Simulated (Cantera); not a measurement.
## Adiabatic ignition

An adiabatic, constant-volume homogeneous reactor starts with 4.52 % CH₄, 20.1 % O₂, 75.4 % N₂, equivalence ratio 0.45, at 1425 K and 825 Torr.

Detailed kinetics in Cantera: GRI-Mech 3.0 (53 species, 325 reactions).

```json
[
 {"t (s)": "1.00e-6", "T (K)": "1425", "P (bar)": "1.10", "x CH₄": "0.0452", "x O₂": "0.201", "x H₂O₂": "1.57e-11", "x CH₂CO": "<1e-12", "x NO": "<1e-12"},
 {"t (s)": "3.59e-6", "T (K)": "1425", "P (bar)": "1.10", "x CH₄": "0.0452", "x O₂": "0.201", "x H₂O₂": "1.89e-10", "x CH₂CO": "<1e-12", "x NO": "<1e-12"},
 {"t (s)": "1.29e-5", "T (K)": "1425", "P (bar)": "1.10", "x CH₄": "0.0452", "x O₂": "0.201", "x H₂O₂": "1.92e-9", "x CH₂CO": "<1e-12", "x NO": "<1e-12"},
 {"t (s)": "4.64e-5", "T (K)": "1425", "P (bar)": "1.10", "x CH₄": "0.0452", "x O₂": "0.201", "x H₂O₂": "1.29e-8", "x CH₂CO": "<1e-12", "x NO": "<1e-12"},
 {"t (s)": "0.000167", "T (K)": "1425", "P (bar)": "1.10", "x CH₄": "0.0452", "x O₂": "0.201", "x H₂O₂": "5.04e-8", "x CH₂CO": "<1e-12", "x NO": "<1e-12"},
 {"t (s)": "0.000599", "T (K)": "1426", "P (bar)": "1.10", "x CH₄": "0.0450", "x O₂": "0.200", "x H₂O₂": "1.30e-7", "x CH₂CO": "3.65e-9", "x NO": "<1e-12"},
 {"t (s)": "0.00215", "T (K)": "2502", "P (bar)": "1.94", "x CH₄": "<1e-12", "x O₂": "0.107", "x H₂O₂": "2.70e-7", "x CH₂CO": "<1e-12", "x NO": "0.000728"},
 {"t (s)": "0.00774", "T (K)": "2490", "P (bar)": "1.93", "x CH₄": "<1e-12", "x O₂": "0.104", "x H₂O₂": "2.60e-7", "x CH₂CO": "<1e-12", "x NO": "0.00712"},
 {"t (s)": "0.0278", "T (K)": "2476", "P (bar)": "1.92", "x CH₄": "<1e-12", "x O₂": "0.101", "x H₂O₂": "2.48e-7", "x CH₂CO": "<1e-12", "x NO": "0.0140"},
 {"t (s)": "0.100", "T (K)": "2474", "P (bar)": "1.92", "x CH₄": "<1e-12", "x O₂": "0.101", "x H₂O₂": "2.47e-7", "x CH₂CO": "<1e-12", "x NO": "0.0148"}
]
```
x: mole fraction; the columns are a selection and need not sum to one.

The time of steepest temperature rise is 1.68 ms and the temperature at 0.100 s is 2474 K. The equilibrium temperature is 2474 K. The x(CH₄) at 0.100 s is <1e-12 (gas-phase equilibrium <1e-12), the x(O₂) at 0.100 s is 0.101 (gas-phase equilibrium 0.101) and the x(H₂O₂) at 0.100 s is 2.47e-7 (gas-phase equilibrium 2.47e-7).
